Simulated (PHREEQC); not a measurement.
Predominance of Mn at 25 °C: total Mn 2e-06 mol/kgw, in an inert sodium salt; pH is set by adding NaOH or an inert acid, and the ionic strength runs from 0.010 to 0.41 mol/kgw over the map. No CO2 enters from the air. The second axis is log10 of total C(4) in mol/kgw; Mn is present as Mn(2), closed to oxygen. Solids allowed: Rhodochrosite, Pyrochroite. Others were left out.  Each point names the form that holds most of the Mn.

Equilibrium calculation in PHREEQC: ion-association model, wateq4f.dat.

At log total C(4) = -4.5, how does the predominant form change with pH (grid from 2 to 12, step 0.62)?

Mn+2 at pH 2 to 10.12; MnOH+ at pH 10.75; Pyrochroite (solid) at pH 11.38 to 12.

At log total C(4) = -1, how does the predominant form change with pH (grid from 2 to 12, step 0.62)?

Mn+2 at pH 2 to 5.75; MnHCO3+ at pH 6.38 to 7; Rhodochrosite (solid) at pH 7.62 to 12.

Phases and species missing from the database can't appear, and slow reactions may keep a real system off this map.
